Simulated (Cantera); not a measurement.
Standard-state values (1 bar) from the NASA 1993 polynomials, evaluated with Cantera. Values are per mole of reaction as written; species without (g) are pure solids or liquids, kept so even where they would boil at 1 bar. TiO: taken at fixed stoichiometry.

Q: Between 1298 and 1898 K, where is each reaction favourable under standard conditions?
- 4 TiO + 3 NO2(g) ⇌ 3 NO(g) + Ti4O7
- 2 Ti4O7 + 7 N(g) ⇌ 7 NO2(g) + 8 Ti
- 9 TiO(g) + 2 O3(g) ⇌ 3 Ti3O5

A: 
- 4 TiO + 3 NO2(g) ⇌ 3 NO(g) + Ti4O7: ΔG° is -1045 kJ at 1298 K and -1031 kJ at 1898 K; it stays negative (K > 1). ΔH° is -1088 kJ and ΔS° -30 J/K at 1898 K.
- 2 Ti4O7 + 7 N(g) ⇌ 7 NO2(g) + 8 Ti: ΔG° is 3257 kJ at 1298 K and 3087 kJ at 1898 K; it stays positive (K < 1). ΔH° is 3597 kJ and ΔS° 269 J/K at 1898 K.
- 9 TiO(g) + 2 O3(g) ⇌ 3 Ti3O5: ΔG° is -5512 kJ at 1298 K and -4416 kJ at 1898 K; it stays negative (K > 1). ΔH° is -7797 kJ and ΔS° -1781 J/K at 1898 K.
